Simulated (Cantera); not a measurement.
What does this Cantera script print?

```python
import numpy as np
import cantera as ct

gas_names = """
    O NO N H2 OH
""".split()
cond_names = """
    CrN(s) Cr2O3(s) Cr2O3(L) Cr2N(s)
""".split()


# ... load() reads the species with a 1 bar reference pressure and builds the phases ...
species = {s.name: s for s in load("nasa_gas.yaml", gas_names) + load("nasa_condensed.yaml", cond_names)}
# Each term lists the table entries of one substance; the one whose range holds T is used.
reactions = {
    '5 O(g) + 2 CrN = Cr2O3 + 2 NO(g)':
        [(-5, ['O']), (-2, ['CrN(s)']), (1, ['Cr2O3(s)', 'Cr2O3(L)']), (2, ['NO'])],
    '2 Cr2O3 + 2 N(g) + 3 H2(g) = 6 OH(g) + 2 Cr2N':
        [(-2, ['Cr2O3(s)', 'Cr2O3(L)']), (-2, ['N']), (-3, ['H2']), (6, ['OH']), (2, ['Cr2N(s)'])],
}


def pick(names, T):
    return next(species[n] for n in names if species[n].thermo.min_temp <= T <= species[n].thermo.max_temp)


results = []
for label, terms in reactions.items():
    print(label)
    print("     T/K   dH/kJ  dS/(J/K)   dG/kJ   log10 K")
    for T in [300, 998, 1048, 1098, 1148, 1198, 1248, 1298, 1348, 1398, 1448]:
        used = [(nu, pick(names, T)) for nu, names in terms]
        dH = sum(nu * s.thermo.h(T) for nu, s in used) / 1e6
        dS = sum(nu * s.thermo.s(T) for nu, s in used) / 1e3
        dG = dH - T * dS / 1e3
        logK = -dG * 1e6 / (ct.gas_constant * T * np.log(10))
        results.append((label, T, dH, dS, dG, logK, [s.name for _, s in used]))
        print(f"{T:8g} {dH:8.1f} {dS:8.1f} {dG:8.1f} {logK:8.2f}")
```

Result:

```
5 O(g) + 2 CrN = Cr2O3 + 2 NO(g)
     T/K   dH/kJ  dS/(J/K)   dG/kJ   log10 K
     300  -1963.9   -378.6  -1850.3   322.16
     998  -1980.2   -408.9  -1572.0    82.28
    1048  -1980.9   -409.7  -1551.6    77.33
    1098  -1981.7   -410.4  -1531.1    72.84
    1148  -1982.4   -411.1  -1510.5    68.73
    1198  -1983.1   -411.7  -1490.0    64.96
    1248  -1983.9   -412.3  -1469.4    61.50
    1298  -1984.6   -412.8  -1448.7    58.30
    1348  -1985.3   -413.3  -1428.1    55.34
    1398  -1985.9   -413.8  -1407.4    52.59
    1448  -1986.6   -414.3  -1386.7    50.02
2 Cr2O3 + 2 N(g) + 3 H2(g) = 6 OH(g) + 2 Cr2N
     T/K   dH/kJ  dS/(J/K)   dG/kJ   log10 K
     300   1309.7    373.7   1197.6  -208.52
     998   1287.5    332.9    955.2   -50.00
    1048   1286.5    331.9    938.6   -46.78
    1098   1285.6    331.1    922.1   -43.86
    1148   1284.8    330.4    905.5   -41.20
    1198   1284.2    329.9    889.0   -38.76
    1248   1283.7    329.5    872.5   -36.52
    1298   1283.3    329.2    856.1   -34.45
    1348   1283.1    329.0    839.6   -32.53
    1398   1282.9    328.9    823.2   -30.76
    1448   1282.9    328.8    806.7   -29.10
```

Source: NASA polynomial tables (part measured, part estimated), evaluated in Cantera. Condensed species are held in their standard states even where they would react or evaporate.
